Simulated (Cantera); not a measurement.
## Dilute partial oxidation

An isothermal, constant-pressure homogeneous reactor starts with 0.364 % C₂H₄, 1.38 % O₂, 98.3 % N₂, equivalence ratio 0.79, at 1298 K and 1.01 bar.

Computed with Cantera and GRI-Mech 3.0 (53 species, 325 reactions). GRI-Mech 3.0 was tuned for natural gas; its chemistry of ethylene as a main component is partial and can be far from experiment.

```json
[
 {"t (s)": "4.00e-5", "x C₂H₄": "0.00364", "x O₂": "0.0138", "x H": "3.15e-11", "x CH₂": "<1e-12", "x CH₄": "<1e-12", "x NO": "<1e-12"},
 {"t (s)": "0.000119", "x C₂H₄": "0.00364", "x O₂": "0.0138", "x H": "5.18e-10", "x CH₂": "<1e-12", "x CH₄": "5.24e-12", "x NO": "<1e-12"},
 {"t (s)": "0.000356", "x C₂H₄": "0.00363", "x O₂": "0.0138", "x H": "9.84e-7", "x CH₂": "1.07e-10", "x CH₄": "1.49e-8", "x NO": "<1e-12"},
 {"t (s)": "0.00106", "x C₂H₄": "1.39e-6", "x O₂": "0.00634", "x H": "0.000718", "x CH₂": "6.78e-8", "x CH₄": "3.13e-5", "x NO": "4.68e-7"},
 {"t (s)": "0.00317", "x C₂H₄": "<1e-12", "x O₂": "0.00398", "x H": "0.000370", "x CH₂": "<1e-12", "x CH₄": "<1e-12", "x NO": "1.76e-6"},
 {"t (s)": "0.00948", "x C₂H₄": "<1e-12", "x O₂": "0.00310", "x H": "5.03e-5", "x CH₂": "<1e-12", "x CH₄": "<1e-12", "x NO": "2.01e-6"},
 {"t (s)": "0.0283", "x C₂H₄": "<1e-12", "x O₂": "0.00289", "x H": "3.61e-6", "x CH₂": "<1e-12", "x CH₄": "<1e-12", "x NO": "2.04e-6"},
 {"t (s)": "0.0844", "x C₂H₄": "<1e-12", "x O₂": "0.00285", "x H": "2.06e-7", "x CH₂": "<1e-12", "x CH₄": "<1e-12", "x NO": "2.04e-6"},
 {"t (s)": "0.252", "x C₂H₄": "<1e-12", "x O₂": "0.00285", "x H": "1.25e-8", "x CH₂": "<1e-12", "x CH₄": "<1e-12", "x NO": "2.04e-6"},
 {"t (s)": "0.752", "x C₂H₄": "<1e-12", "x O₂": "0.00285", "x H": "1.24e-9", "x CH₂": "<1e-12", "x CH₄": "<1e-12", "x NO": "2.05e-6"},
 {"t (s)": "2.24", "x C₂H₄": "<1e-12", "x O₂": "0.00285", "x H": "2.43e-10", "x CH₂": "<1e-12", "x CH₄": "<1e-12", "x NO": "2.05e-6"},
 {"t (s)": "6.70", "x C₂H₄": "<1e-12", "x O₂": "0.00285", "x H": "1.19e-10", "x CH₂": "<1e-12", "x CH₄": "<1e-12", "x NO": "2.05e-6"},
 {"t (s)": "20.0", "x C₂H₄": "<1e-12", "x O₂": "0.00285", "x H": "1.14e-10", "x CH₂": "<1e-12", "x CH₄": "<1e-12", "x NO": "2.05e-6"}
]
```
x: mole fraction; the columns are a selection and need not sum to one.

Equilibrium at this temperature and pressure: C₂H₄ <1e-12, O₂ 0.00282, H 1.15e-10, CH₂ <1e-12, CH₄ <1e-12, NO 5.09e-5 (gas phase only).
